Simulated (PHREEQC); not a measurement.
Part of a PHREEQC output (ion-association model, wateq4f.dat) (species under 1e-09 mol/kgw left out):

```
Initial solution 1.

-----------------------------Solution composition------------------------------

	Elements           Molality       Moles

	B                 4.100e-03   4.100e-03
	N(-3)             1.100e-02   1.100e-02
	Si                2.300e-07   2.300e-07

----------------------------Description of solution----------------------------

                                       pH  =   9.071      Charge balance
                                       pe  =   4.000
                        Activity of water  =   1.000
                 Ionic strength (mol/kgw)  =   2.268e-03
                       Mass of water (kg)  =   1.000e+00
                 Total alkalinity (eq/kg)  =   1.100e-02
                       Temperature (°C)  =  53.00
                  Electrical balance (eq)  =  -8.774e-17
 Percent error, 100*(Cat-|An|)/(Cat+|An|)  =  -0.00
                               Iterations  =   8
                                  Total H  = 1.110579e+02
                                  Total O  = 5.551860e+01

----------------------------Distribution of species----------------------------

                                               Log       Log       Log    mole V
   Species          Molality    Activity  Molality  Activity     Gamma  cm³/mol

   OH-             7.868e-05   7.441e-05    -4.104    -4.128    -0.024     (0)
   H2O             5.551e+01   9.997e-01     1.744    -0.000     0.000     18.26
B             4.100e-03
   H2BO3-          2.190e-03   2.069e-03    -2.660    -2.684    -0.025     (0)
   H3BO3           1.910e-03   1.911e-03    -2.719    -2.719     0.000     (0)
N(-3)         1.100e-02
   NH3             8.732e-03   8.732e-03    -2.059    -2.059     0.000     (0)
   NH4+            2.268e-03   2.146e-03    -2.644    -2.668    -0.024     (0)
Si            2.300e-07
   H4SiO4          1.623e-07   1.624e-07    -6.790    -6.789     0.000     (0)
   H3SiO4-         6.767e-08   6.402e-08    -7.170    -7.194    -0.024     (0)

------------------------------Saturation indices-------------------------------

  Phase               SI** log IAP   log K(326 K,   1 atm)

  Chalcedony       -3.54     -6.79   -3.25  SiO2
  Cristobalite     -3.55     -6.79   -3.24  SiO2
  H2(g)           -26.14    -29.40   -3.26  H2
  H2O(g)           -0.85     -0.00    0.85  H2O
  NH3(g)           -3.31     -2.06    1.26  NH3
  O2(g)           -22.27    -25.31   -3.04  O2
  Quartz           -3.19     -6.79   -3.60  SiO2
  Silicagel        -4.05     -6.79   -2.74  SiO2
  SiO2(a)          -4.29     -6.79   -2.50  SiO2

**For a gas, SI = log10(fugacity). Fugacity = pressure * phi / 1 atm.
  For ideal gases, phi = 1.
```

Question: What share of the Si does its main species hold, and what mean charge does dissolved Si carry?

Answer: H4SiO4 holds 71 % of the Si; over all its species the charge per Si is -0.29.

No solid was allowed to form. Complexes and solids missing from the database can't appear. Constants without temperature data keep their 25 °C values here. Rows of some solids may be left out of the saturation table. The pe isn't typed and stays at its default of 4, so the indices of metals, sulfur and redox gases mean little. Solids whose constants lack an enthalpy keep their 25 °C log K in the table.
